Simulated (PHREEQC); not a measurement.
NaHCO3 is added in steps, without added water, to 1 kg of water holding 0.0012 mol/kgw HF, 0.0008 mol/kgw (NH4)2SiF6, 0.00095 mol/kgw H3AsO4 and 4.1e-05 mol/kgw HCl, at 73 °C. Oxygen is held at 0.21 atm. The system is closed to CO2. Solids allowed: SiO2(a), Halite, Nahcolite, Natron. Others were left out.

Base run: PHREEQC, ion-association model, wateq4f.dat. Each further column changes one thing. The table gives pH.

```csv
NaHCO3 added (mol),base,temperature from 73 to 5 °C,H3AsO4 from 0.00095 to 0.000475 mol/kgw,diluted 10-fold with water,no solid may form
0,3.11,2.88,3.19,3.62,3.11
0.0018,3.51,3.41,3.62,6.62,3.51
0.0045,4.32,…,4.61,7.08,4.32
0.0072,5.78,5.98,5.93,7.27,5.78
0.009,6.07,6.27,6.17,7.36,6.07
0.0108,6.23,…,6.32,7.42,6.23
0.0135,6.40,6.61,…,…,6.40
0.0162,6.51,6.72,6.58,7.53,6.51
0.018,6.57,6.78,6.64,7.56,6.57
```

Problem. Some entries are withheld; supply them.

Solution. 
- 0.0045, temperature from 73 to 5 °C: 4.40
- 0.0108, temperature from 73 to 5 °C: 6.44
- 0.0135, H3AsO4 from 0.00095 to 0.000475 mol/kgw: 6.47
- 0.0135, diluted 10-fold with water: 7.49

Away from 25 °C the constants follow the database's enthalpies or fits; those with neither stay at their 25 °C values. SiF6-2 is the database's only silicon fluoride.
